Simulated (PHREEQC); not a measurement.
Part of a PHREEQC output (ion-association model, phreeqc.dat) (species under 1e-09 mol/kgw left out):

```
Initial solution 1.

-----------------------------Solution composition------------------------------

	Elements           Molality       Moles

	C(4)              2.243e-01   2.243e-01
	Cl                6.000e-01   6.000e-01
	Na                8.286e-01   8.286e-01

----------------------------Description of solution----------------------------

                                       pH  =   7.946      Charge balance
                                       pe  =   4.000
    Specific Conductance (µS/cm,  20°C)  = 55088
                        Density (g/cm³)  =   1.03580
                               Volume (L)  =   1.01752
                        Activity of water  =   0.973
                 Ionic strength (mol/kgw)  =   7.926e-01
                       Mass of water (kg)  =   1.000e+00
                 Total alkalinity (eq/kg)  =   2.286e-01
                       Total CO2 (mol/kg)  =   2.243e-01
                       Temperature (°C)  =  20.00
                  Electrical balance (eq)  =  -1.718e-15
 Percent error, 100*(Cat-|An|)/(Cat+|An|)  =  -0.00
                               Iterations  =   6
                                  Total H  = 1.112268e+02
                                  Total O  = 5.617629e+01

----------------------------Distribution of species----------------------------

                                               Log       Log       Log    mole V
   Species          Molality    Activity  Molality  Activity     Gamma  cm³/mol

   OH-             9.831e-07   5.886e-07    -6.007    -6.230    -0.223     -2.69
   H+              1.506e-08   1.131e-08    -7.822    -7.946    -0.124      0.00
   H2O             5.551e+01   9.726e-01     1.744    -0.012     0.000     18.05
C(4)          2.243e-01
   HCO3-           1.810e-01   1.210e-01    -0.742    -0.917    -0.175     26.99
   NaHCO3          3.337e-02   4.005e-02    -1.477    -1.397     0.079      1.80
   NaCO3-          4.870e-03   3.712e-03    -2.312    -2.430    -0.118      2.86
   CO2             2.825e-03   3.391e-03    -2.549    -2.470     0.079     34.19
   CO3-2           2.255e-03   4.505e-04    -2.647    -3.346    -0.699     -2.04
   (CO2)2          1.484e-07   1.781e-07    -6.829    -6.749     0.079     68.37
Cl            6.000e-01
   Cl-             6.000e-01   3.741e-01    -0.222    -0.427    -0.205     18.66
Na            8.286e-01
   Na+             7.904e-01   5.718e-01    -0.102    -0.243    -0.141     -0.66
   NaHCO3          3.337e-02   4.005e-02    -1.477    -1.397     0.079      1.80
   NaCO3-          4.870e-03   3.712e-03    -2.312    -2.430    -0.118      2.86

------------------------------Saturation indices-------------------------------

  Phase               SI** log IAP   log K(293 K,   1 atm)

  CO2(g)           -1.06     -2.47   -1.41  CO2
  H2(g)           -23.93    -27.02   -3.09  H2
  H2O(g)           -1.65     -0.01    1.63  H2O
  Halite           -2.24     -0.67    1.57  NaCl
  O2(g)           -37.15    -40.00   -2.85  O2

**For a gas, SI = log10(fugacity). Fugacity = pressure * phi / 1 atm.
  For ideal gases, phi = 1.
```

Q: What share of the Na does its main species hold, and what mean charge does dissolved Na carry?

A: Na+ holds 95 % of the Na; over all its species the charge per Na is 0.95.

No solid was allowed to form. The ionic strength is past about 0.7 mol/kgw, beyond the range of this activity model, so the values are rough. Rows of some solids may be left out of the saturation table. The pe isn't typed and stays at its default of 4, so the indices of metals, sulfur and redox gases mean little.
